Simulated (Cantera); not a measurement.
A perfectly stirred reactor is fed with 4.44 % C₂H₄, 15.1 % O₂, 80.4 % N₂, equivalence ratio 0.88, at 4650 Torr; it is adiabatic with a 350 K inlet, and is followed from long to short residence time, starting on the burning branch (τ in s: 0.24, 0.11, 0.046, 0.02, 0.0087, 0.0038, 0.0017, 0.00072, 0.00031, 0.00014, 6e-05).

Model: GRI-Mech 3.0 (53 species, 325 reactions), integrated in Cantera. GRI-Mech 3.0 was tuned for natural gas; its chemistry of ethylene as a main component is partial and can be far from experiment.

One state of this run: T (K) = 1976; x C₂H₄ = 3.13e-6; x O₂ = 0.0184; x CH₂O = 2.16e-7; x H₂O = 0.0882; x C₂H₆ = 3.12e-12; x NO₂ = 2.13e-7; x C₂H₂ = 4.71e-6. x: mole fraction; the columns are a selection and need not sum to one.

Question: Which value of τ (s) does it belong to?
(A) 0.020
(B) 6.0e-5
(C) 0.046
(D) 0.0038

Answer: C, 0.046
